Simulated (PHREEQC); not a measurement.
PHREEQC input (ion-association model, wateq4f.dat):

```
SOLUTION 1
  temp 25
  units mmol/kgw
  pH 7 charge
  F 3.4
  K 3.4
END
```

Output (species under 1e-10 mol/kgw left out):

```
Initial solution 1.

-----------------------------Solution composition------------------------------

	Elements           Molality       Moles

	F                 3.400e-03   3.400e-03
	K                 3.400e-03   3.400e-03

----------------------------Description of solution----------------------------

                                       pH  =   7.371      Charge balance
                                       pe  =   4.000
                        Activity of water  =   1.000
                 Ionic strength (mol/kgw)  =   3.400e-03
                       Mass of water (kg)  =   1.000e+00
                 Total alkalinity (eq/kg)  =  -7.765e-15
                       Temperature (°C)  =  25.00
                  Electrical balance (eq)  =  -7.671e-13
 Percent error, 100*(Cat-|An|)/(Cat+|An|)  =  -0.00
                               Iterations  =   3
                                  Total H  = 1.110124e+02
                                  Total O  = 5.550622e+01

----------------------------Distribution of species----------------------------

                                               Log       Log       Log    mole V
   Species          Molality    Activity  Molality  Activity     Gamma  cm³/mol

   OH-             2.510e-07   2.354e-07    -6.600    -6.628    -0.028     (0)
   H+              4.509e-08   4.253e-08    -7.346    -7.371    -0.025      0.00
   H2O             5.551e+01   9.999e-01     1.744    -0.000     0.000     18.07
F             3.400e-03
   F-              3.400e-03   3.188e-03    -2.469    -2.496    -0.028     (0)
   HF              2.032e-07   2.034e-07    -6.692    -6.692     0.000     (0)
   HF2-            2.653e-09   2.488e-09    -8.576    -8.604    -0.028     (0)
K             3.400e-03
   K+              3.400e-03   3.189e-03    -2.469    -2.496    -0.028     (0)

------------------------------Saturation indices-------------------------------

  Phase               SI** log IAP   log K(298 K,   1 atm)

  H2(g)           -22.74    -25.89   -3.15  H2
  H2O(g)           -1.51     -0.00    1.51  H2O
  O2(g)           -37.70    -40.59   -2.89  O2

**For a gas, SI = log10(fugacity). Fugacity = pressure * phi / 1 atm.
  For ideal gases, phi = 1.
```

Precipitation was switched off in this run. Rows of some solids may be left out of the saturation table. The pe isn't typed and stays at its default of 4, so the indices of metals, sulfur and redox gases mean little.
